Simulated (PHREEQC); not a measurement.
A made-up water analysis in mmol/kgw, 52 °C, pH 3.96, pe 8.1: Na 6.14; K 0.191; Ca 6.84; Mg 0.149; Cl 6.54; S(6) 7.29; Ba 0.00475; Cu(2) 0.0147; Pb 0.33; Si 0.627; B 0.0298.

Valence states are taken as typed.

Equilibrium calculation in PHREEQC: ion-association model, wateq4f.dat.

Each row changes one thing in this solution. This is a speciation only: nothing precipitates in the calculation.

```json
[
 {"case": "as made", "ionic strength (mol/kgw)": "0.0274", "SO4-2 (mol/kgw)": "0.00513", "Ca+2 (mol/kgw)": "0.00504", "CaSO4 (mol/kgw)": "0.00180", "Pb+2 (mol/kgw)": "0.000161", "PbSO4 (mol/kgw)": "0.000125", "SI of Chalcedony (SiO2)": "+0.06", "SI of Gypsum (CaSO4:2H2O)": "-0.52"},
 {"case": "Mg from 0.149 to 0.447 mmol/kgw", "ionic strength (mol/kgw)": "0.0277", "SO4-2 (mol/kgw)": "0.00504", "Ca+2 (mol/kgw)": "0.00506", "CaSO4 (mol/kgw)": "?", "Pb+2 (mol/kgw)": "?", "PbSO4 (mol/kgw)": "0.000124", "SI of Chalcedony (SiO2)": "+0.06", "SI of Gypsum (CaSO4:2H2O)": "-0.52"},
 {"case": "all concentrations times 2 at the same typed pH", "ionic strength (mol/kgw)": "0.0514", "SO4-2 (mol/kgw)": "0.00939", "Ca+2 (mol/kgw)": "0.00935", "CaSO4 (mol/kgw)": "0.00435", "Pb+2 (mol/kgw)": "0.000268", "PbSO4 (mol/kgw)": "?", "SI of Chalcedony (SiO2)": "+0.37", "SI of Gypsum (CaSO4:2H2O)": "-0.13"},
 {"case": "temperature from 52 to 90 °C at the same typed pH", "ionic strength (mol/kgw)": "0.0265", "SO4-2 (mol/kgw)": "0.00485", "Ca+2 (mol/kgw)": "0.00487", "CaSO4 (mol/kgw)": "?", "Pb+2 (mol/kgw)": "0.000153", "PbSO4 (mol/kgw)": "0.000102", "SI of Chalcedony (SiO2)": "-0.27", "SI of Gypsum (CaSO4:2H2O)": "-0.43"}
]
```

**Question.** Some entries are withheld; supply them.

**Answer.** 
- Mg from 0.149 to 0.447 mmol/kgw, CaSO4 (mol/kgw): 0.00177
- Mg from 0.149 to 0.447 mmol/kgw, Pb+2 (mol/kgw): 0.000163
- all concentrations times 2 at the same typed pH, PbSO4 (mol/kgw): 0.000267
- temperature from 52 to 90 °C at the same typed pH, CaSO4 (mol/kgw): 0.00197

Species that the database lacks are ignored. Some of these states are supersaturated (in Barite, Anglesite, for instance). Away from 25 °C the constants follow the database's enthalpies or fits; those with neither stay at their 25 °C values.
